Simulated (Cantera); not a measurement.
Reactions in the system Cr-H-N-O

Cantera with NASA thermochemical tables; ideal gases at 1 bar, condensed phases pure. Values are per mole of reaction as written; species without (g) are pure solids or liquids, kept so even where they would boil at 1 bar.

H2(g) + 4 Cr + 2 N2O(g) = H2O2(g) + 4 CrN

```json
[
 {"T (K)": "1375", "ΔH° (kJ)": "-756.7", "ΔS° (J/K)": "-256.4", "ΔG° (kJ)": "-404.2", "log10 K": "15.36"},
 {"T (K)": "1425", "ΔH° (kJ)": "-757.4", "ΔS° (J/K)": "-256.9", "ΔG° (kJ)": "-391.4", "log10 K": "14.35"},
 {"T (K)": "1475", "ΔH° (kJ)": "-758.3", "ΔS° (J/K)": "-257.5", "ΔG° (kJ)": "-378.5", "log10 K": "13.40"},
 {"T (K)": "1525", "ΔH° (kJ)": "-759.3", "ΔS° (J/K)": "-258.1", "ΔG° (kJ)": "-365.6", "log10 K": "12.52"},
 {"T (K)": "1575", "ΔH° (kJ)": "-760.5", "ΔS° (J/K)": "-258.9", "ΔG° (kJ)": "-352.7", "log10 K": "11.70"},
 {"T (K)": "1625", "ΔH° (kJ)": "-761.8", "ΔS° (J/K)": "-259.7", "ΔG° (kJ)": "-339.7", "log10 K": "10.92"},
 {"T (K)": "1675", "ΔH° (kJ)": "-763.3", "ΔS° (J/K)": "-260.6", "ΔG° (kJ)": "-326.7", "log10 K": "10.19"},
 {"T (K)": "1725", "ΔH° (kJ)": "-764.9", "ΔS° (J/K)": "-261.6", "ΔG° (kJ)": "-313.7", "log10 K": "9.50"}
]
```
